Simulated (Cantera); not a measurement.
Charge: 1 mol CH₃Cl, a varied amount of Si, at 13.3 mbar.

Equilibrium computed with Cantera from the NASA thermochemical tables; the gas is ideal and each condensed phase is pure. Candidate condensed phases: C, C₆H₆, C₇H₈, C₈H₁₈, Si, SiC; 109 gas species. The tables' values for SiCl₃ are old estimates. Equilibrium is a limit: real reactors are often held back by kinetics, nucleation or transport.

Q: What condenses at these points (T in °C, n(Si) in mol): (2400, 1); (2700, 0.1); (2300, 0.15); (2700, 1); (2100, 0.69); (2500, 0.069)?

A: 
| T (°C) | n(Si) in mol | condensed phases | Si condensed (%) |
|---|---|---|---|
| 2400 | 1 | C | 0.0 |
| 2700 | 0.1 | C | 0.0 |
| 2300 | 0.15 | C | 0.0 |
| 2700 | 1 | gas only | 0.0 |
| 2100 | 0.69 | C + SiC | 70.1 |
| 2500 | 0.069 | C | 0.0 |
